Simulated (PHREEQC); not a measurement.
Predominance of Fe at 10 °C: total Fe 0.004 mol/kgw, in an inert sodium salt; pH is set by adding NaOH or an inert acid, and the ionic strength runs from 0.11 to 0.65 mol/kgw over the map. No CO2 enters from the air. The second axis is log10 of total S(6) in mol/kgw; Fe is present as Fe(3), under 0.21 atm of O2. Only these solids could form: Goethite, Jarosite-Na.  Each point names the form that holds most of the Fe.

Computed with PHREEQC (ion-association model, wateq4f.dat).

```
log total S(6) | pH from 1 to 13 in steps of 0.75
  -0.9 | CAAAAAAAAAAAAAAAA
  -1.4 | CAAAAAAAAAAAAAAAA
  -1.9 | BAAAAAAAAAAAAAAAA
  -2.4 | BAAAAAAAAAAAAAAAA
  -2.9 | BAAAAAAAAAAAAAAAA
  -3.4 | BAAAAAAAAAAAAAAAA
  -3.9 | BAAAAAAAAAAAAAAAA
  -4.4 | BAAAAAAAAAAAAAAAA
  -4.9 | BAAAAAAAAAAAAAAAA
  -5.4 | BAAAAAAAAAAAAAAAA
  -5.9 | BAAAAAAAAAAAAAAAA
  -6.4 | BAAAAAAAAAAAAAAAA
  -6.9 | BAAAAAAAAAAAAAAAA
```

Key: A = Goethite (solid), B = Fe+3, C = FeSO4+.

Phases and species missing from the database can't appear, and slow reactions may keep a real system off this map. Away from 25 °C the constants follow the database's enthalpies or fits; those with neither stay at their 25 °C values.
